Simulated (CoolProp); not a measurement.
The fluid at 298.15 K and 0.0141 MPa is throttled through a valve to 0.00576 MPa with no heat exchange. The same conditions are run with several fluids, on thermodynamics alone (safety and materials aside).

The numbers come from the reference Helmholtz-energy equation of state of each fluid (acetone: Lemmon 2006; oxygen: Schmidt 1985; dry air: Lemmon 2000; propane: Lemmon 2009; R124: de Vries 1995) in CoolProp. Blends and air are pseudo-pure fits.

| fluid | temperature change (K) | final density (kg/m³) |
|---|---|---|
| acetone | … | … |
| oxygen | -0.0 | … |
| dry air | -0.0 | … |
| propane | -0.1 | … |
| R124 | … | … |

What belongs in the gaps?


- acetone, temperature change (K): -1.2
- acetone, final density (kg/m³): 0.136
- oxygen, final density (kg/m³): 0.0744
- dry air, final density (kg/m³): 0.0673
- propane, final density (kg/m³): 0.103
- R124, temperature change (K): -0.2
- R124, final density (kg/m³): 0.318
